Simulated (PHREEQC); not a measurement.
Part of a PHREEQC output (ion-association model, wateq4f.dat) (species under 1e-09 mol/kgw left out):

```
Initial solution 1.

-----------------------------Solution composition------------------------------

	Elements           Molality       Moles

	Cl                2.880e-01   2.880e-01
	K                 2.200e-01   2.200e-01
	Mg                3.400e-02   3.400e-02
	Na                1.220e-03   1.220e-03
	S(6)              6.100e-04   6.100e-04

----------------------------Description of solution----------------------------

                                       pH  =   6.941      Charge balance
                                       pe  =   4.000
                        Activity of water  =   0.991
                 Ionic strength (mol/kgw)  =   3.231e-01
                       Mass of water (kg)  =   1.000e+00
                 Total alkalinity (eq/kg)  =   3.821e-17
                       Temperature (°C)  =  10.00
                  Electrical balance (eq)  =  -4.960e-12
 Percent error, 100*(Cat-|An|)/(Cat+|An|)  =  -0.00
                               Iterations  =   4
                                  Total H  = 1.110124e+02
                                  Total O  = 5.550866e+01

----------------------------Distribution of species----------------------------

                                               Log       Log       Log    mole V
   Species          Molality    Activity  Molality  Activity     Gamma  cm³/mol

   H+              1.461e-07   1.145e-07    -6.835    -6.941    -0.106      0.00
   OH-             3.759e-08   2.532e-08    -7.425    -7.597    -0.172     (0)
   H2O             5.551e+01   9.908e-01     1.744    -0.004     0.000     18.02
Cl            2.880e-01
   Cl-             2.880e-01   1.962e-01    -0.541    -0.707    -0.167     (0)
K             2.200e-01
   K+              2.199e-01   1.498e-01    -0.658    -0.825    -0.167     (0)
   KSO4-           1.013e-04   7.315e-05    -3.994    -4.136    -0.141     (0)
Mg            3.400e-02
   Mg+2            3.386e-02   1.081e-02    -1.470    -1.966    -0.496     (0)
   MgSO4           1.434e-04   1.545e-04    -3.843    -3.811     0.032     (0)
   MgOH+           1.096e-07   8.158e-08    -6.960    -7.088    -0.128     (0)
Na            1.220e-03
   Na+             1.219e-03   8.870e-04    -2.914    -3.052    -0.138     (0)
   NaSO4-          5.100e-07   3.682e-07    -6.292    -6.434    -0.141     (0)
S(6)          6.100e-04
   SO4-2           3.648e-04   9.156e-05    -3.438    -4.038    -0.600     (0)
   MgSO4           1.434e-04   1.545e-04    -3.843    -3.811     0.032     (0)
   KSO4-           1.013e-04   7.315e-05    -3.994    -4.136    -0.141     (0)
   NaSO4-          5.100e-07   3.682e-07    -6.292    -6.434    -0.141     (0)
   HSO4-           1.071e-09   7.506e-10    -8.970    -9.125    -0.154     (0)

------------------------------Saturation indices-------------------------------

  Phase               SI** log IAP   log K(283 K,   1 atm)

  Brucite          -5.98     11.91   17.89  Mg(OH)2
  Epsomite         -3.78     -6.03   -2.25  MgSO4:7H2O
  H2(g)           -21.88    -24.96   -3.08  H2
  H2O(g)           -1.92     -0.00    1.92  H2O
  Halite           -5.31     -3.76    1.55  NaCl
  Mirabilite       -8.33    -10.18   -1.85  Na2SO4:10H2O
  O2(g)           -44.79    -47.56   -2.77  O2
  Thenardite       -9.99    -10.14   -0.16  Na2SO4

**For a gas, SI = log10(fugacity). Fugacity = pressure * phi / 1 atm.
  For ideal gases, phi = 1.
```

Problem. What share of the S does its main species hold, and what mean charge does dissolved S carry?

Solution. SO4-2 holds 60 % of the S; over all its species the charge per S is -1.36.

No solid was allowed to form. Species that the database lacks are ignored. At this temperature some constants are extrapolated from 25 °C, and those without enthalpy data are left unchanged. Rows of some solids may be left out of the saturation table. The pe isn't typed and stays at its default of 4, so the indices of metals, sulfur and redox gases mean little. Solids whose constants lack an enthalpy keep their 25 °C log K in the table.
